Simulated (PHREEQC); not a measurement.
Part of a PHREEQC output (ion-association model, phreeqc.dat) (species under 1e-09 mol/kgw left out):

```
Initial solution 1.

-----------------------------Solution composition------------------------------

	Elements           Molality       Moles

	F                 3.182e-03   3.182e-03
	Na                8.200e-05   8.200e-05

----------------------------Description of solution----------------------------

                                       pH  =   3.136      Charge balance
                                       pe  =   4.000
    Specific Conductance (µS/cm,  75°C)  = 722
                        Density (g/cm³)  =   0.97487
                               Volume (L)  =   1.02584
                        Activity of water  =   1.000
                 Ionic strength (mol/kgw)  =   8.382e-04
                       Mass of water (kg)  =   1.000e+00
                 Total alkalinity (eq/kg)  =  -3.100e-03
                       Temperature (°C)  =  75.00
                  Electrical balance (eq)  =   2.206e-18
 Percent error, 100*(Cat-|An|)/(Cat+|An|)  =   0.00
                               Iterations  =   8
                                  Total H  = 1.110155e+02
                                  Total O  = 5.550622e+01

----------------------------Distribution of species----------------------------

                                               Log       Log       Log    mole V
   Species          Molality    Activity  Molality  Activity     Gamma  cm³/mol

   H+              7.563e-04   7.305e-04    -3.121    -3.136    -0.015      0.00
   H2O             5.551e+01   9.999e-01     1.744    -0.000     0.000     18.48
F             3.182e-03
   HF              2.335e-03   2.336e-03    -2.632    -2.632     0.000     13.82
   F-              8.298e-04   8.002e-04    -3.081    -3.097    -0.016     -2.43
   HF2-            8.408e-06   8.109e-06    -5.075    -5.091    -0.016     22.38
   NaF             3.640e-08   3.640e-08    -7.439    -7.439     0.000      8.38
Na            8.200e-05
   Na+             8.196e-05   7.906e-05    -4.086    -4.102    -0.016     -0.01
   NaF             3.640e-08   3.640e-08    -7.439    -7.439     0.000      8.38

------------------------------Saturation indices-------------------------------

  Phase               SI** log IAP   log K(348 K,   1 atm)

  H2(g)           -14.48    -17.61   -3.13  H2
  H2O(g)           -0.42     -0.00    0.42  H2O
  O2(g)           -40.25    -43.35   -3.10  O2

**For a gas, SI = log10(fugacity). Fugacity = pressure * phi / 1 atm.
  For ideal gases, phi = 1.
```

### Question
What share of the F does its main species hold, and what mean charge does dissolved F carry?

### Answer
HF holds 73 % of the F; over all its species the charge per F is -0.26.

Precipitation was switched off in this run. At this temperature some constants are extrapolated from 25 °C, and those without enthalpy data are left unchanged. Rows of some solids may be left out of the saturation table. The pe isn't typed and stays at its default of 4, so the indices of metals, sulfur and redox gases mean little. Solids whose constants lack an enthalpy keep their 25 °C log K in the table.
